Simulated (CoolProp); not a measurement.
A single-stage vapour-compression cycle with the fluid: evaporating at 204.15 K (dew point), condensing at 238.15 K (bubble point), superheat 8 K, subcooling 8 K, compressor efficiency 0.65, no pressure losses. The same conditions are run with several fluids, on thermodynamics alone (safety and materials aside).

Model: reference Helmholtz-energy equation of state of each fluid (ethylene: Smukala 2000; R1123: Akasaka 2020; hydrogen sulfide: Lemmon 2006; R22: Kamei 1995; R1234yf: Lemmon 2022; R143a: Lemmon and Jacobsen 2000), in CoolProp.

```csv
fluid,cooling COP,pressure ratio,discharge temperature (K),refrigerating effect (kJ/kg),volumetric capacity (kJ/m³)
ethylene,3.26,3.13,299.8,367,3460
R1123,?,4.96,291.6,203,644
hydrogen sulfide,3.35,4.92,366.2,513,641
R22,3.49,6.05,?,227,?
R1234yf,3.61,6.63,275.9,176,137
R143a,3.57,5.51,286.7,213,329
```

**Question.** What belongs in the gaps?

**Answer.** 
- R1123, cooling COP: 3.52
- R22, discharge temperature (K): 320.0
- R22, volumetric capacity (kJ/m³): 245
